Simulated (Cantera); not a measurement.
An isothermal, constant-pressure homogeneous reactor starts with 0.978 % C2H6, 1.27 % O2, 97.8 % N2, equivalence ratio 2.7, at 1325 K and 7500 Torr.

Computed with Cantera and GRI-Mech 3.0 (53 species, 325 reactions).

One state of this run: x C2H6 = 1.22e-6; x O2 = 5.88e-7; x C2H4 = 0.000354; x CH2 = 3.46e-12; x H2 = 0.0112; x CO = 0.0120. x: mole fraction; the columns are a selection and need not sum to one.

**Question.** Which value of t (s) does it belong to?
(A) 0.606
(B) 3.52e-5
(C) 0.000247
(D) 0.00174

**Answer.** A, 0.606
